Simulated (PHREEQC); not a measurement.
Consider water at 60 °C with 0.036 mol CdCl2, 0.46 mol Na2SO4 and 0.0046 mol MnSO4 per kg of water. Closed to the air; pH follows from the charge balance.

Computed with PHREEQC (ion-association model, wateq4f.dat).

Task: Give the saturation index SI = log(IAP/K) of Mirabilite (Na2SO4:10H2O), Halite (NaCl), CdOHCl (CdOHCl), before anything precipitates. Which could form?

Result: Mirabilite -2.47; Halite -3.37; CdOHCl -1.04. All of them are undersaturated. (pH 6.23.)

Caution: at this ionic strength the ion-association model is outside its range; a Pitzer model would be the better tool where its parameters exist. At this temperature some constants are extrapolated from 25 °C, and those without enthalpy data are left unchanged.

A positive SI says that a solid can form, not how fast.
